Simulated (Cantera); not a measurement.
Feed: 1 mol C6H6, 1.4 mol H2, 4.9 mol N2, at 1.00 bar.

Method: chemical equilibrium by Gibbs-energy minimisation in Cantera with the NASA 1993 tables (ideal gas, pure condensed phases). Candidate condensed phases: C, C6H6, C7H8, C8H18; 92 gas species. Equilibrium is a limit: real reactors are often held back by kinetics, nucleation or transport. All values below are at 1975 K.

Base state: N2 0.523, H2 0.468, HCN 0.00661, H 0.000937, HNC 0.000359, C2H2 (acetylene) 0.000304, CH4 9.96e-5 (mole fractions); condensed: C(graphite).

Question: What changes in the equilibrium state with this change: C6H6 replaced by acetone?

Answer: 
| species | before | after |
|---|---|---|
| N2 | 0.523 | 0.472 |
| H2 | 0.468 | 0.423 |
| CO | 0 | 0.0970 |
| CH4 | 9.96e-5 | 8.12e-5 |
| C2H2 (acetylene) | 0.000304 | 0.000275 |
| HNC | 0.000359 | 0.000324 |
| HCN | 0.00661 | 0.00597 |
| C(graphite), mol | 5.93 | 1.93 |
The feed counts by its element totals alone. Further candidate phases: H2O.
